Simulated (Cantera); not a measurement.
# Dilute partial oxidation

An isothermal, constant-pressure homogeneous reactor starts with 0.372 % C₂H₆, 1.45 % O₂, 98.2 % N₂, equivalence ratio 0.90, at 1100 K and 6.81 atm.

Detailed kinetics in Cantera: GRI-Mech 3.0 (53 species, 325 reactions).

| t (s) | x C₂H₆ | x O₂ | x C₂H₄ | x C₂H | x CH₂ | x NO |
|---|---|---|---|---|---|---|
| 0.000400 | 0.00372 | 0.0145 | 1.13e-7 | <1e-12 | <1e-12 | <1e-12 |
| 0.00126 | 0.00372 | 0.0145 | 7.66e-7 | <1e-12 | <1e-12 | <1e-12 |
| 0.00400 | 0.00371 | 0.0145 | 5.23e-6 | <1e-12 | <1e-12 | <1e-12 |
| 0.0126 | 0.00361 | 0.0144 | 0.000103 | <1e-12 | <1e-12 | <1e-12 |
| 0.0400 | 1.10e-6 | 0.00498 | 8.23e-5 | 2.37e-12 | 5.37e-10 | 2.17e-10 |
| 0.126 | 2.06e-10 | 0.00329 | 1.88e-9 | <1e-12 | <1e-12 | 5.59e-10 |
| 0.400 | <1e-12 | 0.00219 | <1e-12 | <1e-12 | <1e-12 | 1.52e-9 |
| 1.26 | <1e-12 | 0.00158 | <1e-12 | <1e-12 | <1e-12 | 1.88e-9 |
| 4.00 | <1e-12 | 0.00146 | <1e-12 | <1e-12 | <1e-12 | 1.38e-9 |
x: mole fraction; the columns are a selection and need not sum to one.

Equilibrium at this temperature and pressure: C₂H₆ <1e-12, O₂ 0.00144, C₂H₄ <1e-12, C₂H <1e-12, CH₂ <1e-12, NO 7.89e-6 (gas phase only).
